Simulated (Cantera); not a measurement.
# Dilute partial oxidation

An isothermal, constant-pressure homogeneous reactor starts with 2.42 % C2H6, 0.621 % O2, 97.0 % N2, at 1600 K and 1.00 bar.

Detailed kinetics in Cantera: GRI-Mech 3.0 (53 species, 325 reactions). GRI-Mech 3.0 stops at C3 and has no aromatics, soot or wall deposition, so with more carbon than oxygen in the feed, carbon stays in small species such as C2H2 where larger ones or solid carbon would form.

```json
[
 {"t (s)": "0.000200", "x C2H6": "0.00180", "x O2": "0.00372", "x C2H": "1.45e-7", "x HCO": "1.32e-6", "x H2": "0.0224"},
 {"t (s)": "0.000535", "x C2H6": "0.000122", "x O2": "0.00191", "x C2H": "1.28e-7", "x HCO": "1.79e-7", "x H2": "0.0313"},
 {"t (s)": "0.00143", "x C2H6": "3.87e-5", "x O2": "0.000964", "x C2H": "8.17e-8", "x HCO": "2.02e-8", "x H2": "0.0354"},
 {"t (s)": "0.00382", "x C2H6": "1.52e-5", "x O2": "0.000429", "x C2H": "4.71e-8", "x HCO": "2.75e-9", "x H2": "0.0367"},
 {"t (s)": "0.0102", "x C2H6": "5.67e-6", "x O2": "0.000145", "x C2H": "2.60e-8", "x HCO": "5.04e-10", "x H2": "0.0371"},
 {"t (s)": "0.0273", "x C2H6": "2.56e-6", "x O2": "2.74e-5", "x C2H": "1.70e-8", "x HCO": "1.33e-10", "x H2": "0.0374"},
 {"t (s)": "0.0731", "x C2H6": "1.78e-6", "x O2": "8.53e-7", "x C2H": "1.52e-8", "x HCO": "8.29e-11", "x H2": "0.0380"},
 {"t (s)": "0.196", "x C2H6": "1.26e-6", "x O2": "9.04e-11", "x C2H": "1.55e-8", "x HCO": "8.35e-11", "x H2": "0.0392"},
 {"t (s)": "0.523", "x C2H6": "6.51e-7", "x O2": "<1e-12", "x C2H": "1.59e-8", "x HCO": "8.86e-11", "x H2": "0.0412"},
 {"t (s)": "1.40", "x C2H6": "2.64e-7", "x O2": "<1e-12", "x C2H": "1.62e-8", "x HCO": "9.96e-11", "x H2": "0.0435"},
 {"t (s)": "3.74", "x C2H6": "1.23e-7", "x O2": "<1e-12", "x C2H": "1.56e-8", "x HCO": "1.19e-10", "x H2": "0.0461"},
 {"t (s)": "10.0", "x C2H6": "5.81e-8", "x O2": "<1e-12", "x C2H": "1.44e-8", "x HCO": "1.44e-10", "x H2": "0.0490"}
]
```
x: mole fraction; the columns are a selection and need not sum to one.

Equilibrium at this temperature and pressure: C2H6 3.72e-9, O2 <1e-12, C2H 2.43e-9, HCO 1.62e-10, H2 0.0515 (gas phase only).
